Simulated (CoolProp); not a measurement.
The fluid at 158.48 K and 3.37 MPa flows at 1.6 m/s in a round tube of 10 mm bore and 0.25 µm roughness, fully developed (64/Re and Nu = 3.66 if laminar; Colebrook and Gnielinski if turbulent). The same conditions are run with several fluids, on thermodynamics alone (safety and materials aside).

Values from CoolProp's reference Helmholtz-energy equation of state of each fluid (methane: Setzmann 1991; R22: Kamei 1995; ethane: Bücker 2006; R124: de Vries 1995; CHF3 (R23): Penoncello 2003).

### Question
Rank methane, R22, ethane, R124, CHF3 (R23) by Reynolds number, highest first.

### Answer
methane (107000), CHF3 (R23) (42800), ethane (38200), R22 (19900), R124 (7640)

```tsv
fluid	Darcy friction factor	pressure drop (Pa/m)	heat-transfer coefficient (W/(m² K))	mass flow (kg/h)
methane	0.0179	791	3980	156
R22	0.0260	5360	2470	730
ethane	0.0223	1650	3460	261
R124	0.0332	7470	1200	795
CHF3 (R23)	0.0217	4360	3950	710
```

Transport values come from each fluid's own correlations; those of R22, R124 are estimates that may be off by 10 % or more.
